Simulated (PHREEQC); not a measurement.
2.6 g of hydrous ferric oxide (600 m²/g; 0.2 weak and 0.005 strong sites per Fe, Dzombak-Morel constants, diffuse double layer) in 1 kg of water with 0.01 mol/kgw of an inert sodium salt and 0.0038 mol/kgw Na2SO4 and 0.00022 mol/kgw NaAsO2, at 25 °C; the pH is set by adding NaOH or the inert anion's acid. The system is closed to oxygen. CO2 from the air is kept out. No solid was allowed to form.

The numbers come from PHREEQC with the ion-association model, wateq4f.dat.

Question: Predict S sorbed (%) at pH = 4.12, 4.88, 5.25, 6, 8.62.

Answer: 
```json
[
 {"pH": "4.12", "S sorbed (%)": "67.4"},
 {"pH": "4.88", "S sorbed (%)": "62.8"},
 {"pH": "5.25", "S sorbed (%)": "58.1"},
 {"pH": "6", "S sorbed (%)": "43.0"},
 {"pH": "8.62", "S sorbed (%)": "0.2"}
]
```

Species that the database lacks are ignored. The oxide is taken as insoluble; below pH 4 it would dissolve.
